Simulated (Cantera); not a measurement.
Source: NASA polynomial tables (part measured, part estimated), evaluated in Cantera. Values are per mole of reaction as written; species without (g) are pure solids or liquids, kept so even where they would boil at 1 bar. FeS: taken at fixed stoichiometry.

2 FeS2 = S2(g) + 2 FeS, with ΔH° = 267.9 kJ and ΔS° = 242.3 J/K at 300 K.

Q: How far is the shortcut ΔG° ≈ ΔH°(300 K) − T·ΔS°(300 K) from the full temperature-dependent value at 448, 498, 548, 598, 648, 698, 748, 798, 848, 898 K?

A: 
```json
[
 {"T (K)": "448", "shortcut (kJ)": "159.3", "full (kJ)": "158.1", "difference (kJ)": "1.3", "difference in log10 K": "-0.15"},
 {"T (K)": "498", "shortcut (kJ)": "147.2", "full (kJ)": "144.7", "difference (kJ)": "2.5", "difference in log10 K": "-0.26"},
 {"T (K)": "548", "shortcut (kJ)": "135.1", "full (kJ)": "131.2", "difference (kJ)": "4.0", "difference in log10 K": "-0.38"},
 {"T (K)": "598", "shortcut (kJ)": "123.0", "full (kJ)": "117.5", "difference (kJ)": "5.5", "difference in log10 K": "-0.48"},
 {"T (K)": "648", "shortcut (kJ)": "110.9", "full (kJ)": "103.6", "difference (kJ)": "7.3", "difference in log10 K": "-0.59"},
 {"T (K)": "698", "shortcut (kJ)": "98.8", "full (kJ)": "89.7", "difference (kJ)": "9.1", "difference in log10 K": "-0.68"},
 {"T (K)": "748", "shortcut (kJ)": "86.7", "full (kJ)": "75.8", "difference (kJ)": "10.9", "difference in log10 K": "-0.76"},
 {"T (K)": "798", "shortcut (kJ)": "74.5", "full (kJ)": "61.9", "difference (kJ)": "12.6", "difference in log10 K": "-0.83"},
 {"T (K)": "848", "shortcut (kJ)": "62.4", "full (kJ)": "48.0", "difference (kJ)": "14.4", "difference in log10 K": "-0.89"},
 {"T (K)": "898", "shortcut (kJ)": "50.3", "full (kJ)": "34.1", "difference (kJ)": "16.2", "difference in log10 K": "-0.94"}
]
```
The shortcut ignores the heat-capacity change of the reaction.
